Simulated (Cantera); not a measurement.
# Reactions in the system Br-N-O-Si

Source: NASA polynomial tables (part measured, part estimated), evaluated in Cantera. Values are per mole of reaction as written; species without (g) are pure solids or liquids, kept so even where they would boil at 1 bar.

8 Br₂(g) + 2 Si₂N₂O = 2 NO(g) + N₂(g) + 4 SiBr₄(g)

| T (K) | ΔH° (kJ) | ΔS° (J/K) | ΔG° (kJ) | log10 K |
|---|---|---|---|---|
| 698 | 173.3 | 89.2 | 111.1 | -8.31 |
| 798 | 172.6 | 88.2 | 102.2 | -6.69 |
| 898 | 171.9 | 87.4 | 93.4 | -5.44 |
| 998 | 171.1 | 86.5 | 84.7 | -4.44 |
| 1098 | 169.8 | 85.3 | 76.2 | -3.62 |
| 1198 | 168.4 | 84.1 | 67.7 | -2.95 |
| 1298 | 166.8 | 82.8 | 59.3 | -2.39 |
| 1398 | 165.0 | 81.4 | 51.1 | -1.91 |
